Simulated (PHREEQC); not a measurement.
## Brackish or sea water

Model water analysis in mmol/kgw, 25 °C, pH 6.37, pe 10.3:

| constituent | mmol/kgw |
|---|---|
| Na | 81.3 |
| K | 0.0592 |
| Ca | 6.31 |
| Mg | 7.89 |
| Cl | 93.2 |
| S(6) | 5.13 |
| Alkalinity (meq/kgw) | 1.32e-07 |
| Ba | 0.02 |

Valence states are taken as typed.

The numbers come from PHREEQC with the ion-association model, phreeqc.dat.

```
Item                          Value
--------------------  -------------
ionic strength        0.120 mol/kgw
specific conductance    10500 µS/cm
density                 1.002 g/cm³
charge-balance error          3.1 %
```

```tsv
species	molality	activity	log γ
Cl-	0.0932	0.0702	-0.123
Na+	0.0808	0.0626	-0.111
Mg+2	0.00713	0.00277	-0.411
Ca+2	0.00586	0.00217	-0.431
SO4-2	0.00343	0.00120	-0.455
MgSO4	0.000759	0.000780	0.012
NaSO4-	0.000485	0.000377	-0.109
CaSO4	0.000452	0.000464	0.012
K+	5.87e-5	4.41e-5	-0.125
Ba+2	1.67e-5	5.68e-6	-0.467
BaSO4	3.33e-6	3.42e-6	0.012
H+	5.22e-7	4.27e-7	-0.087
```

Precipitation was switched off in this run. Saturation is exceeded, for instance for Barite; the values hold only as long as no solid forms.
